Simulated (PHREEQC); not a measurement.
Model water analysis in mg/kgw, 47 °C, pH 5.89, pe 0.9: Na 0.0751; K 0.048; Ca 0.053; Mg 0.00497; Cl 0.0951; S(6) as SO4 0.0575; Alkalinity as HCO3 0.221; Sr 0.000164; Ba 0.00593; Fe(2) 0.000188; Si as SiO2 0.000206.

Valence states are taken as typed.

Model: ion-association model, phreeqc.dat, run in PHREEQC.

```json
[
 {"quantity": "ionic strength (mol/kgw)", "before": "1.10e-5", "after": "1.10e-5"},
 {"quantity": "CO2 (mol/kgw)", "before": "1.21e-5", "after": "1.42e-5"},
 {"quantity": "HCO3- (mol/kgw)", "before": "4.88e-6", "after": "4.91e-6"},
 {"quantity": "CO3-2 (mol/kgw)", "before": "2.49e-10", "after": "1.81e-10"},
 {"quantity": "CaSO4 (mol/kgw)", "before": "1.59e-10", "after": "1.36e-10"},
 {"quantity": "HSO4- (mol/kgw)", "before": "1.24e-10", "after": "7.41e-11"},
 {"quantity": "SI of Barite (BaSO4)", "before": "-3.94", "after": "-3.76"},
 {"quantity": "SI of Quartz (SiO2)", "before": "-4.79", "after": "-4.48"}
]
```

### Question
Which change was made?
A) pH from 5.89 to 6.19 at the same alkalinity
B) Si from 0.000206 to 0.000412 mg/kgw
C) temperature from 47 to 25 °C at the same typed pH
D) pH from 5.89 to 6.39 at the same alkalinity

### Answer
C, temperature from 47 to 25 °C at the same typed pH

No solid was allowed to form. Constants without temperature data keep their 25 °C values here.
